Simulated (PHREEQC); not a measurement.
PHREEQC input (ion-association model, phreeqc.dat):

```
SOLUTION 1
  temp 60
  units mol/kgw
  pH 7 charge
  F 0.009658
  N(-3) 0.001949
  Si 0.00093
  S(6) 6.1e-05
END
```

Output (species under 1e-10 mol/kgw left out):

```
Initial solution 1.

-----------------------------Solution composition------------------------------

	Elements           Molality       Moles

	F                 9.658e-03   9.658e-03
	N(-3)             1.949e-03   1.949e-03
	S(6)              6.100e-05   6.100e-05
	Si                9.300e-04   9.300e-04

----------------------------Description of solution----------------------------

                                       pH  =   3.015      Charge balance
                                       pe  =   4.000
    Specific Conductance (µS/cm,  60°C)  = 1104
                        Density (g/cm³)  =   0.98333
                               Volume (L)  =   1.01724
                        Activity of water  =   1.000
                 Ionic strength (mol/kgw)  =   3.595e-03
                       Mass of water (kg)  =   1.000e+00
                 Total alkalinity (eq/kg)  =  -7.831e-03
                       Temperature (°C)  =  60.00
                  Electrical balance (eq)  =  -4.653e-12
 Percent error, 100*(Cat-|An|)/(Cat+|An|)  =  -0.00
                               Iterations  =  16
                                  Total H  = 1.110273e+02
                                  Total O  = 5.550792e+01

----------------------------Distribution of species----------------------------

                                               Log       Log       Log    mole V
   Species          Molality    Activity  Molality  Activity     Gamma  cm³/mol

   H+              1.031e-03   9.668e-04    -2.987    -3.015    -0.028      0.00
   OH-             1.071e-10   9.984e-11    -9.970   -10.001    -0.031     -3.91
   H2O             5.551e+01   9.998e-01     1.744    -0.000     0.000     18.32
F             9.658e-03
   HF              4.495e-03   4.499e-03    -2.347    -2.347     0.000     13.56
   F-              1.702e-03   1.586e-03    -2.769    -2.800    -0.031     -1.76
   SiF6-2          5.656e-04   4.301e-04    -3.247    -3.366    -0.119     43.04
   HF2-            3.363e-05   3.136e-05    -4.473    -4.504    -0.030     22.64
N(-3)         1.949e-03
   NH4+            1.948e-03   1.813e-03    -2.710    -2.742    -0.031     18.27
   NH4SO4-         9.681e-07   9.029e-07    -6.014    -6.044    -0.030     44.64
   NH3             9.657e-09   9.665e-09    -8.015    -8.015     0.000     24.80
S(6)          6.100e-05
   SO4-2           5.086e-05   3.866e-05    -4.294    -4.413    -0.119     16.14
   HSO4-           9.174e-06   8.556e-06    -5.037    -5.068    -0.030     41.42
   NH4SO4-         9.681e-07   9.029e-07    -6.014    -6.044    -0.030     44.64
Si            9.300e-04
   SiF6-2          5.656e-04   4.301e-04    -3.247    -3.366    -0.119     43.04
   H4SiO4          3.644e-04   3.647e-04    -3.438    -3.438     0.000     50.07
   H3SiO4-         1.593e-10   1.486e-10    -9.798    -9.828    -0.030     27.99

------------------------------Saturation indices-------------------------------

  Phase               SI** log IAP   log K(333 K,   1 atm)

  Chalcedony       -0.25     -3.44   -3.19  SiO2
  H2(g)           -14.18    -17.31   -3.14  H2
  H2O(g)           -0.71     -0.00    0.71  H2O
  NH3(g)           -9.17     -8.01    1.16  NH3
  O2(g)           -44.58    -47.64   -3.06  O2
  Quartz            0.08     -3.44   -3.52  SiO2
  SiO2(a)          -0.98     -3.44   -2.45  SiO2

**For a gas, SI = log10(fugacity). Fugacity = pressure * phi / 1 atm.
  For ideal gases, phi = 1.
```

This is a speciation only: nothing precipitates in the calculation. Examples of supersaturated solids here: Quartz (slow to form). Others may be too. Away from 25 °C the constants follow the database's enthalpies or fits; those with neither stay at their 25 °C values. SiF6-2 is the database's only silicon fluoride. Rows of some solids may be left out of the saturation table. The pe isn't typed and stays at its default of 4, so the indices of metals, sulfur and redox gases mean little. The printed conductance leaves out ions that have no diffusion coefficient in the database. Solids whose constants lack an enthalpy keep their 25 °C log K in the table.
